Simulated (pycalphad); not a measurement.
**Effect of Zr content in Al-Si-Zr**

Source of the numbers: pycalphad with the COST 507 light-alloy database (1999); pressure 1 atm. The data set is of 1999 and partly superseded. The system is extrapolated from its subsystems; higher-order compounds may be missing. Amounts are mole fractions of atoms.

```tsv
alloy	liquidus (K)	first solid	solidus (K)	phases at 650 K
Al-0.29Si-0.32Zr (at.%)	1171	AL3ZR	924	fcc 0.99, SIZR 0.01, AL3ZR under 0.01
Al-0.29Si-0.64Zr (at.%)	1262	AL3ZR	924	fcc 0.98, AL3ZR 0.01, SIZR 0.01
Al-0.29Si-1.92Zr (at.%)	1435	AL3ZR	924	fcc 0.93, AL3ZR 0.07, SIZR 0.01
Al-0.29Si-2.56Zr (at.%)	1486	AL3ZR	924	fcc 0.90, AL3ZR 0.09, SIZR 0.01
```

Database names, with the compositions (at.%) that they take in these runs: AL3ZR: Al 75 Zr 25; SIZR: Si 50 Zr 50.
